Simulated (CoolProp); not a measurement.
The fluid at 293.15 K and 1.96 MPa (gas) is heated at constant pressure to 336.2 K. The same conditions are run with several fluids, on thermodynamics alone (safety and materials aside).

Values from CoolProp's reference Helmholtz-energy equation of state of each fluid (CHF3 (R23): Penoncello 2003; hydrogen chloride: Thol 2018; nitrous oxide: Lemmon 2006; ethylene: Smukala 2000; ethane: Bücker 2006).

Problem. Rank CHF3 (R23), hydrogen chloride, nitrous oxide, ethylene, ethane by heat (kJ/kg), highest first.

Solution. ethane (91.1), ethylene (77.4), nitrous oxide (44.4), hydrogen chloride (43.8), CHF3 (R23) (39.8)

| fluid | final density (kg/m³) |
|---|---|
| CHF3 (R23) | 54.7 |
| hydrogen chloride | 27.9 |
| nitrous oxide | 33.4 |
| ethylene | 21.3 |
| ethane | 23.6 |
